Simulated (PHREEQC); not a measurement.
PHREEQC input (ion-association model, phreeqc.dat):

```
SOLUTION 1
  temp 20
  pressure 500
  units mmol/kgw
  pH 7 charge
  P 1.9
  Na 1.9
  Cl 9.3
END
```

Output (species under 1e-08 mol/kgw left out):

```
Initial solution 1.

-----------------------------Solution composition------------------------------

	Elements           Molality       Moles

	Cl                9.300e-03   9.300e-03
	Na                1.900e-03   1.900e-03
	P                 1.900e-03   1.900e-03

----------------------------Description of solution----------------------------

                                       pH  =   2.110      Charge balance
                                       pe  =   4.000
    Specific Conductance (µS/cm,  20°C)  = 3183
                        Density (g/cm³)  =   1.02058
                               Volume (L)  =   0.98039
                        Activity of water  =   1.000
                 Ionic strength (mol/kgw)  =   1.038e-02
                       Mass of water (kg)  =   1.000e+00
                 Total alkalinity (eq/kg)  =  -9.300e-03
                       Temperature (°C)  =  20.00
                           Pressure (atm)  = 500.00
                  Electrical balance (eq)  =  -1.370e-17
 Percent error, 100*(Cat-|An|)/(Cat+|An|)  =  -0.00
                               Iterations  =  10
                                  Total H  = 1.110255e+02
                                  Total O  = 5.551382e+01

----------------------------Distribution of species----------------------------

                                               Log       Log       Log    mole V
   Species          Molality    Activity  Molality  Activity     Gamma  cm³/mol

   H+              8.484e-03   7.760e-03    -2.071    -2.110    -0.039      0.00
   H2O             5.551e+01   9.996e-01     1.744    -0.000     0.000     17.66
Cl            9.300e-03
   Cl-             9.300e-03   8.390e-03    -2.032    -2.076    -0.045     18.31
Na            1.900e-03
   Na+             1.900e-03   1.719e-03    -2.721    -2.765    -0.043     -0.26
P             1.900e-03
   H2PO4-          1.084e-03   9.824e-04    -2.965    -3.008    -0.043     32.87
   H3PO4           8.161e-04   8.181e-04    -3.088    -3.087     0.001     45.19
   HPO4-2          1.873e-08   1.258e-08    -7.728    -7.900    -0.173      8.81

------------------------------Saturation indices-------------------------------

  Phase               SI** log IAP   log K(293 K, 500 atm)

  H2(g)           -12.26    -15.60   -3.34  H2
  H2O(g)           -1.47     -0.00    1.47  H2O
  Halite           -6.49     -4.84    1.65  NaCl
  O2(g)           -60.15    -63.27   -3.12  O2

**For a gas, SI = log10(fugacity). Fugacity = pressure * phi / 1 atm.
  For ideal gases, phi = 1.
```

No solid was allowed to form. Under pressure, the constants of complexes without a molar volume in the database are unreliable. Rows of some solids may be left out of the saturation table. The pe isn't typed and stays at its default of 4, so the indices of metals, sulfur and redox gases mean little. Solids without a molar volume get a wrong pressure term in the table.
